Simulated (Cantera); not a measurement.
Cantera with NASA thermochemical tables; ideal gases at 1 bar, condensed phases pure. Values are per mole of reaction as written; species without (g) are pure solids or liquids, kept so even where they would boil at 1 bar.

0.8 Nb + O2(g) ⇌ 0.4 Nb2O5

| T (K) | ΔH° (kJ) | ΔS° (J/K) | ΔG° (kJ) | log10 K |
|---|---|---|---|---|
| 300 | -759.8 | -179.3 | -706.0 | 122.92 |
| 1473 | -746.3 | -162.6 | -506.8 | 17.97 |
| 1523 | -745.7 | -162.2 | -498.7 | 17.10 |
| 1573 | [?] | [?] | [?] | [?] |
| 1623 | -744.5 | -161.5 | -482.5 | 15.53 |
| 1673 | [?] | [?] | [?] | [?] |
| 1723 | -743.4 | -160.8 | -466.4 | 14.14 |
| 1773 | -742.9 | -160.5 | -458.3 | 13.50 |

Task: Some entries are withheld; supply them.

Result: 
- 1573, ΔH° (kJ): -745.1
- 1573, ΔS° (J/K): -161.8
- 1573, ΔG° (kJ): -490.6
- 1573, log10 K: 16.29
- 1673, ΔH° (kJ): -744.0
- 1673, ΔS° (J/K): -161.1
- 1673, ΔG° (kJ): -474.4
- 1673, log10 K: 14.81
